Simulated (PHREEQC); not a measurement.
Alkaline etch or developer

Dissolve 0.033 mol TMAH, 4.3e-05 mol H4SiO4 and 0.0011 mol K2CO3 per kg of water at 6.9 °C. Closed to the air; pH follows from the charge balance.

The numbers come from PHREEQC with the ion-association model, phreeqc.dat.

Give the saturation index SI = log(IAP/K) of Quartz (SiO2), SiO2(a) (SiO2), before anything precipitates. Which could form?

Quartz -3.27; SiO2(a) -4.66. All of them are undersaturated. (pH 13.09.)

(CH3)4N+ isn't in the database: it is added as a free cation with an ion size of 4 Å. Away from 25 °C the constants follow the database's enthalpies or fits; those with neither stay at their 25 °C values.
